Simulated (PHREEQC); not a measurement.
Part of a PHREEQC output (ion-association model, phreeqc.dat) (species under 1e-09 mol/kgw left out):

```
Initial solution 1.

-----------------------------Solution composition------------------------------

	Elements           Molality       Moles

	Cl                8.800e-04   8.800e-04
	Cu(2)             5.600e-02   5.600e-02
	Mg                4.400e-04   4.400e-04
	S(6)              1.420e-01   1.420e-01

----------------------------Description of solution----------------------------

                                       pH  =   1.152      Charge balance
                                       pe  =   4.000
    Specific Conductance (µS/cm,  18°C)  = 28310
                        Density (g/cm³)  =   1.01267
                               Volume (L)  =   1.00468
                        Activity of water  =   0.995
                 Ionic strength (mol/kgw)  =   2.311e-01
                       Mass of water (kg)  =   1.000e+00
                 Total alkalinity (eq/kg)  =  -1.720e-01
                       Temperature (°C)  =  18.00
                  Electrical balance (eq)  =   4.829e-14
 Percent error, 100*(Cat-|An|)/(Cat+|An|)  =   0.00
                               Iterations  =  10
                                  Total H  = 1.111844e+02
                                  Total O  = 5.607422e+01

----------------------------Distribution of species----------------------------

                                               Log       Log       Log    mole V
   Species          Molality    Activity  Molality  Activity     Gamma  cm³/mol

   H+              8.876e-02   7.046e-02    -1.052    -1.152    -0.100      0.00
   H2O             5.551e+01   9.955e-01     1.744    -0.002     0.000     18.04
Cl            8.800e-04
   Cl-             8.621e-04   6.099e-04    -3.064    -3.215    -0.150     18.22
   CuCl+           1.793e-05   1.273e-05    -4.746    -4.895    -0.149      3.15
   CuCl2           3.658e-09   3.858e-09    -8.437    -8.414     0.023     22.02
Cu(2)         5.600e-02
   Cu+2            3.472e-02   1.102e-02    -1.459    -1.958    -0.499    -25.72
   CuSO4           2.127e-02   2.243e-02    -1.672    -1.649     0.023     12.13
   CuCl+           1.793e-05   1.273e-05    -4.746    -4.895    -0.149      3.15
   CuCl2           3.658e-09   3.858e-09    -8.437    -8.414     0.023     22.02
   CuOH+           2.192e-09   1.556e-09    -8.659    -8.808    -0.149     (0)
Mg            4.400e-04
   Mg+2            2.665e-04   8.960e-05    -3.574    -4.048    -0.473    -20.66
   MgSO4           1.735e-04   1.830e-04    -3.761    -3.738     0.023      5.54
S(6)          1.420e-01
   HSO4-           8.324e-02   6.189e-02    -1.080    -1.208    -0.129     40.12
   SO4-2           3.732e-02   1.048e-02    -1.428    -1.980    -0.552     15.05
   CuSO4           2.127e-02   2.243e-02    -1.672    -1.649     0.023     12.13
   MgSO4           1.735e-04   1.830e-04    -3.761    -3.738     0.023      5.54

------------------------------Saturation indices-------------------------------

  Phase               SI** log IAP   log K(291 K,   1 atm)

  H2(g)           -10.34    -13.42   -3.08  H2
  H2O(g)           -1.69     -0.00    1.69  H2O
  O2(g)           -65.01    -67.85   -2.84  O2

**For a gas, SI = log10(fugacity). Fugacity = pressure * phi / 1 atm.
  For ideal gases, phi = 1.
```

Question: What share of the S does its main species hold, and what mean charge does dissolved S carry?

Answer: HSO4- holds 59 % of the S; over all its species the charge per S is -1.11.

Precipitation was switched off in this run. Rows of some solids may be left out of the saturation table. The pe isn't typed and stays at its default of 4, so the indices of metals, sulfur and redox gases mean little. Solids whose constants lack an enthalpy keep their 25 °C log K in the table.
